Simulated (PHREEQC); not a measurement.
PHREEQC input (Pitzer model, pitzer.dat):

```
SOLUTION 1
  temp 20
  units mol/kgw
  pH 7 charge
  Cl 3.84
  Na 2.6
  Sr 0.62
  C(4) 1 CO2(g) -3.5
END
```

Output (species under 1e-12 mol/kgw left out):

```
Initial solution 1.

-----------------------------Solution composition------------------------------

	Elements           Molality       Moles

	C(4)              1.065e-05   1.065e-05  Equilibrium with CO2(g)
	Cl                3.840e+00   3.840e+00
	Na                2.600e+00   2.600e+00
	Sr                6.200e-01   6.200e-01

----------------------------Description of solution----------------------------

                                       pH  =   5.187      Charge balance
                                       pe  =   4.000
    Specific Conductance (µS/cm,  20°C)  = 155566
                        Density (g/cm³)  =   1.16688
                               Volume (L)  =   1.07143
                        Activity of water  =   0.864
                 Ionic strength (mol/kgw)  =   4.460e+00
                       Mass of water (kg)  =   1.000e+00
                 Total alkalinity (eq/kg)  =   4.470e-16
                       Total CO2 (mol/kg)  =   1.065e-05
                       Temperature (°C)  =  20.00
                  Electrical balance (eq)  =  -3.220e-14
 Percent error, 100*(Cat-|An|)/(Cat+|An|)  =  -0.00
                               Iterations  =  24
                         Gamma iterations  =   6
                      Osmotic coefficient  =   1.15047
                         Density of water  =   0.99820
                                  Total H  = 1.110124e+02
                                  Total O  = 5.550624e+01

----------------------------Distribution of species----------------------------

                                                    MacInnes  MacInnes
                                MacInnes       Log       Log       Log    mole V
   Species          Molality    Activity  Molality  Activity     Gamma  cm³/mol

   H+              2.383e-06   6.499e-06    -5.623    -5.187     0.436      0.00
   OH-             3.953e-09   9.099e-10    -8.403    -9.041    -0.638      2.41
   H2O             5.551e+01   8.639e-01     1.744    -0.064     0.000     18.05
C(4)          1.065e-05
   CO2             8.272e-06   1.239e-05    -5.082    -4.907     0.175     34.19
   HCO3-           2.377e-06   6.999e-07    -5.624    -6.155    -0.531     34.15
   CO3-2           8.797e-10   4.428e-12    -9.056   -11.354    -2.298      6.46
Cl            3.840e+00
   Cl-             3.840e+00   2.214e+00     0.584     0.345    -0.239     19.69
Na            2.600e+00
   Na+             2.600e+00   2.855e+00     0.415     0.456     0.041      0.75
Sr            6.200e-01
   Sr+2            6.200e-01   4.447e-01    -0.208    -0.352    -0.144    -12.77

------------------------------Saturation indices-------------------------------

  Phase               SI** log IAP   log K(293 K,   1 atm)

  CO2(g)           -3.50     -4.91   -1.41  CO2	 Pressure   0.0 atm, phi 1.000
  H2O(g)           -1.70     -0.06    1.63  H2O
  Halite           -0.77      0.80    1.57  NaCl
  Nahcolite        -5.34    -16.09  -10.74  NaHCO3
  Natron          -10.25    -11.08   -0.82  Na2CO3:10H2O
  Trona           -15.27    -26.66  -11.38  Na3H(CO3)2:2H2O

**For a gas, SI = log10(fugacity). Fugacity = pressure * phi / 1 atm.
  For ideal gases, phi = 1.
```

No solid was allowed to form. Species that the database lacks are ignored. In brines, pH and single-ion activities rest on the MacInnes convention. Rows of some solids may be left out of the saturation table. The pe isn't typed and stays at its default of 4, so the indices of metals, sulfur and redox gases mean little.
